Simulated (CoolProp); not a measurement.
R1234yf at 298.15 K and 13.3 MPa is throttled through a valve to 3.78 MPa with no heat exchange. Each further row changes one setting.

Computed with CoolProp (reference Helmholtz-energy equation of state, Lemmon 2022).

```json
[
 {"case": "as stated", "temperature change (K)": "+1.4", "final density (kg/m³)": "1110"},
 {"case": "outlet pressure 1.13 MPa", "temperature change (K)": "+1.4", "final density (kg/m³)": "…"},
 {"case": "outlet pressure 4.91 MPa", "temperature change (K)": "…", "final density (kg/m³)": "…"}
]
```

Problem. Some entries are withheld; supply them.

Solution. 
- outlet pressure 1.13 MPa, final density (kg/m³): 1090
- outlet pressure 4.91 MPa, temperature change (K): +1.3
- outlet pressure 4.91 MPa, final density (kg/m³): 1120
